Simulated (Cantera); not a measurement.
Source: NASA polynomial tables (part measured, part estimated), evaluated in Cantera. Values are per mole of reaction as written; species without (g) are pure solids or liquids, kept so even where they would boil at 1 bar.

3 S + 4 O3(g) + 6 K = 3 K2SO4, with ΔH° = -4880.4 kJ and ΔS° = -913.8 J/K at 300 K.

Q: How far is the shortcut ΔG° ≈ ΔH°(300 K) − T·ΔS°(300 K) from the full temperature-dependent value at 425, 500, 575, 650, 725, 800, 875, 950 K?

A: 
```json
[
 {"T (K)": "425", "shortcut (kJ)": "-4492.1", "full (kJ)": "-4487.5", "difference (kJ)": "-4.5", "difference in log10 K": "0.56", "condensed phases": "S(l), K(l), K2SO4(s)"},
 {"T (K)": "500", "shortcut (kJ)": "-4423.5", "full (kJ)": "-4414.1", "difference (kJ)": "-9.4", "difference in log10 K": "0.98", "condensed phases": "S(l), K(l), K2SO4(s)"},
 {"T (K)": "575", "shortcut (kJ)": "-4355.0", "full (kJ)": "-4340.6", "difference (kJ)": "-14.4", "difference in log10 K": "1.31", "condensed phases": "S(l), K(l), K2SO4(s)"},
 {"T (K)": "650", "shortcut (kJ)": "-4286.5", "full (kJ)": "-4267.2", "difference (kJ)": "-19.2", "difference in log10 K": "1.54", "condensed phases": "S(l), K(l), K2SO4(s)"},
 {"T (K)": "725", "shortcut (kJ)": "-4217.9", "full (kJ)": "-4194.3", "difference (kJ)": "-23.6", "difference in log10 K": "1.70", "condensed phases": "S(l), K(l), K2SO4(s)"},
 {"T (K)": "800", "shortcut (kJ)": "-4149.4", "full (kJ)": "-4122.1", "difference (kJ)": "-27.3", "difference in log10 K": "1.78", "condensed phases": "S(l), K(l), K2SO4(s)"},
 {"T (K)": "875", "shortcut (kJ)": "-4080.8", "full (kJ)": "-4051.1", "difference (kJ)": "-29.7", "difference in log10 K": "1.77", "condensed phases": "S(l), K(l), K2SO4(s)"},
 {"T (K)": "950", "shortcut (kJ)": "-4012.3", "full (kJ)": "-3982.4", "difference (kJ)": "-29.9", "difference in log10 K": "1.65", "condensed phases": "S(l), K(l), K2SO4(s)"}
]
```
The shortcut ignores heat capacities and the phase changes listed.
